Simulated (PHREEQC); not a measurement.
PHREEQC input (ion-association model, wateq4f.dat):

```
SOLUTION_SPECIES
  PO4-3 + 3H+ = H3PO4  # constants of phreeqc.dat
    -log_k 21.721
    -delta_h -10.1 kJ
SOLUTION 1
  temp 83
  units mmol/kgw
  pH 7 charge
  S(6) 12.5
  Fe(2) 11
  Cl 60
  Cu(2) 30
  P 0.85
  Na 3.85
END
```

Output (species under 1e-12 mol/kgw left out):

```
Initial solution 1.

-----------------------------Solution composition------------------------------

	Elements           Molality       Moles

	Cl                6.000e-02   6.000e-02
	Cu(2)             3.000e-02   3.000e-02
	Fe(2)             1.100e-02   1.100e-02
	Na                3.850e-03   3.850e-03
	P                 8.500e-04   8.500e-04
	S(6)              1.250e-02   1.250e-02

----------------------------Description of solution----------------------------

                                       pH  =   4.099      Charge balance
                                       pe  =   4.000
                        Activity of water  =   0.998
                 Ionic strength (mol/kgw)  =   9.414e-02
                       Mass of water (kg)  =   1.000e+00
                 Total alkalinity (eq/kg)  =  -1.757e-15
                       Temperature (°C)  =  83.00
                  Electrical balance (eq)  =  -1.591e-15
 Percent error, 100*(Cat-|An|)/(Cat+|An|)  =  -0.00
                               Iterations  =  10
                                  Total H  = 1.110145e+02
                                  Total O  = 5.555982e+01

----------------------------Distribution of species----------------------------

                                               Log       Log       Log    mole V
   Species          Molality    Activity  Molality  Activity     Gamma  cm³/mol

   H+              9.821e-05   7.961e-05    -4.008    -4.099    -0.091      0.00
   OH-             4.699e-09   3.488e-09    -8.328    -8.457    -0.129     (0)
   H2O             5.551e+01   9.983e-01     1.744    -0.001     0.000     18.58
Cl            6.000e-02
   Cl-             5.035e-02   3.749e-02    -1.298    -1.426    -0.128     (0)
   CuCl+           9.011e-03   6.762e-03    -2.045    -2.170    -0.125     (0)
   CuCl2           2.252e-04   2.302e-04    -3.647    -3.638     0.009     (0)
   FeCl+           1.931e-04   1.478e-04    -3.714    -3.830    -0.116     (0)
   CuCl3-          9.645e-08   7.238e-08    -7.016    -7.140    -0.125     (0)
   CuCl4-2         1.220e-10   4.186e-11    -9.914   -10.378    -0.465     (0)
Cu(2)         3.000e-02
   Cu+2            1.692e-02   6.217e-03    -1.772    -2.206    -0.435     (0)
   CuCl+           9.011e-03   6.762e-03    -2.045    -2.170    -0.125     (0)
   CuSO4           3.645e-03   3.725e-03    -2.438    -2.429     0.009     (0)
   CuCl2           2.252e-04   2.302e-04    -3.647    -3.638     0.009     (0)
   Cu2(OH)2+2      9.857e-05   3.300e-05    -4.006    -4.482    -0.475     (0)
   CuOH+           1.039e-06   7.797e-07    -5.983    -6.108    -0.125     (0)
   CuCl3-          9.645e-08   7.238e-08    -7.016    -7.140    -0.125     (0)
   Cu(OH)2         1.999e-08   2.043e-08    -7.699    -7.690     0.009     (0)
   CuCl4-2         1.220e-10   4.186e-11    -9.914   -10.378    -0.465     (0)
Fe(2)         1.100e-02
   Fe+2            7.772e-03   2.856e-03    -2.109    -2.544    -0.435     (0)
   FeSO4           2.533e-03   2.589e-03    -2.596    -2.587     0.009     (0)
   FeH2PO4+        4.949e-04   3.815e-04    -3.305    -3.419    -0.113     (0)
   FeCl+           1.931e-04   1.478e-04    -3.714    -3.830    -0.116     (0)
   FeHSO4+         3.274e-06   2.490e-06    -5.485    -5.604    -0.119     (0)
   FeHPO4          3.036e-06   3.102e-06    -5.518    -5.508     0.009     (0)
   FeOH+           5.569e-07   4.262e-07    -6.254    -6.370    -0.116     (0)
   Fe(OH)2         3.038e-12   3.105e-12   -11.517   -11.508     0.009     (0)
Na            3.850e-03
   Na+             3.796e-03   2.896e-03    -2.421    -2.538    -0.118     (0)
   NaSO4-          5.375e-05   4.143e-05    -4.270    -4.383    -0.113     (0)
   NaHPO4-         1.999e-09   1.541e-09    -8.699    -8.812    -0.113     (0)
P             8.500e-04
   FeH2PO4+        4.949e-04   3.815e-04    -3.305    -3.419    -0.113     (0)
   H2PO4-          3.458e-04   2.666e-04    -3.461    -3.574    -0.113     (0)
   H3PO4           5.454e-06   5.573e-06    -5.263    -5.254     0.009     (0)
   FeHPO4          3.036e-06   3.102e-06    -5.518    -5.508     0.009     (0)
   HPO4-2          7.954e-07   2.729e-07    -6.099    -6.564    -0.465     (0)
   NaHPO4-         1.999e-09   1.541e-09    -8.699    -8.812    -0.113     (0)
S(6)          1.250e-02
   SO4-2           6.169e-03   2.098e-03    -2.210    -2.678    -0.468     (0)
   CuSO4           3.645e-03   3.725e-03    -2.438    -2.429     0.009     (0)
   FeSO4           2.533e-03   2.589e-03    -2.596    -2.587     0.009     (0)
   HSO4-           9.568e-05   7.254e-05    -4.019    -4.139    -0.120     (0)
   NaSO4-          5.375e-05   4.143e-05    -4.270    -4.383    -0.113     (0)
   FeHSO4+         3.274e-06   2.490e-06    -5.485    -5.604    -0.119     (0)

------------------------------Saturation indices-------------------------------

  Phase               SI** log IAP   log K(356 K,   1 atm)

  Antlerite        -1.19      7.10    8.29  Cu3(OH)4SO4
  Atacamite         1.35      6.46    5.11  Cu2(OH)3Cl
  Brochantite      -2.25     13.09   15.34  Cu4(OH)6SO4
  Chalcanthite     -2.42     -4.89   -2.47  CuSO4:5H2O
  Cu(OH)2          -0.83      5.99    6.82  Cu(OH)2
  Cu3(PO4)2         1.45    -35.40  -36.85  Cu3(PO4)2
  Cu3(PO4)2:3H2O   -0.28    -35.40  -35.12  Cu3(PO4)2:3H2O
  CuOCuSO4         -6.18      1.11    7.28  CuO:CuSO4
  CuSO4            -5.73     -4.88    0.84  CuSO4
  H2(g)           -16.20    -19.56   -3.36  H2
  H2O(g)           -0.25     -0.00    0.25  H2O
  Halite           -5.66     -3.96    1.69  NaCl
  Langite           1.02     13.09   12.06  Cu4(OH)6SO4:H2O
  Melanothallite   -7.32     -5.06    2.26  CuCl2
  Melanterite      -3.50     -5.23   -1.73  FeSO4:7H2O
  Mirabilite       -8.91     -7.76    1.15  Na2SO4:10H2O
  O2(g)           -34.49    -37.60   -3.11  O2
  Tenorite          0.19      5.99    5.80  CuO
  Thenardite       -7.51     -7.75   -0.25  Na2SO4
  Vivianite        -0.42    -36.42  -36.00  Fe3(PO4)2:8H2O

**For a gas, SI = log10(fugacity). Fugacity = pressure * phi / 1 atm.
  For ideal gases, phi = 1.
```

No solid was allowed to form. Examples of supersaturated solids here: Atacamite, Tenorite (slow to form). Others may be too. Species that the database lacks are ignored. H3PO4, which wateq4f.dat lacks, is added to it with the constant of phreeqc.dat. Constants without temperature data keep their 25 °C values here. The database has no phosphate complexes of Cu. Rows of some solids may be left out of the saturation table. The pe isn't typed and stays at its default of 4, so the indices of metals, sulfur and redox gases mean little. Solids whose constants lack an enthalpy keep their 25 °C log K in the table.
